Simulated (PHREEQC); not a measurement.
PHREEQC input (ion-association model, phreeqc.dat):

```
SOLUTION 1
  temp 25
  units mmol/kgw
  pH 7 charge
  F 16
  Cl 0.48
  Ca 0.24
END
```

Output (species under 1e-10 mol/kgw left out):

```
Initial solution 1.

-----------------------------Solution composition------------------------------

	Elements           Molality       Moles

	Ca                2.400e-04   2.400e-04
	Cl                4.800e-04   4.800e-04
	F                 1.600e-02   1.600e-02

----------------------------Description of solution----------------------------

                                       pH  =   2.525      Charge balance
                                       pe  =   4.000
    Specific Conductance (µS/cm,  25°C)  = 1280
                        Density (g/cm³)  =   0.99723
                               Volume (L)  =   1.00313
                        Activity of water  =   1.000
                 Ionic strength (mol/kgw)  =   3.899e-03
                       Mass of water (kg)  =   1.000e+00
                 Total alkalinity (eq/kg)  =  -1.600e-02
                       Temperature (°C)  =  25.00
                  Electrical balance (eq)  =  -1.192e-12
 Percent error, 100*(Cat-|An|)/(Cat+|An|)  =  -0.00
                               Iterations  =   7
                                  Total H  = 1.110284e+02
                                  Total O  = 5.550622e+01

----------------------------Distribution of species----------------------------

                                               Log       Log       Log    mole V
   Species          Molality    Activity  Molality  Activity     Gamma  cm³/mol

   H+              3.179e-03   2.988e-03    -2.498    -2.525    -0.027      0.00
   H2O             5.551e+01   9.997e-01     1.744    -0.000     0.000     18.07
Ca            2.400e-04
   Ca+2            2.400e-04   1.842e-04    -3.620    -3.735    -0.115    -18.04
Cl            4.800e-04
   Cl-             4.800e-04   4.484e-04    -3.319    -3.348    -0.030     18.10
F             1.600e-02
   HF              1.267e-02   1.269e-02    -1.897    -1.897     0.000     12.50
   F-              3.031e-03   2.831e-03    -2.518    -2.548    -0.030     -1.29
   HF2-            1.474e-04   1.378e-04    -3.831    -3.861    -0.029     22.09

------------------------------Saturation indices-------------------------------

  Phase               SI** log IAP   log K(298 K,   1 atm)

  Fluorite          1.77     -8.83  -10.60  CaF2
  H2(g)           -13.10    -16.20   -3.10  H2
  H2O(g)           -1.50     -0.00    1.50  H2O
  O2(g)           -57.09    -59.98   -2.89  O2

**For a gas, SI = log10(fugacity). Fugacity = pressure * phi / 1 atm.
  For ideal gases, phi = 1.
```

This is a speciation only: nothing precipitates in the calculation. The solution is supersaturated, for example in Fluorite, so a real one may precipitate; this is no full list. Species that the database lacks are ignored. Rows of some solids may be left out of the saturation table. The pe isn't typed and stays at its default of 4, so the indices of metals, sulfur and redox gases mean little. The printed conductance leaves out ions that have no diffusion coefficient in the database.
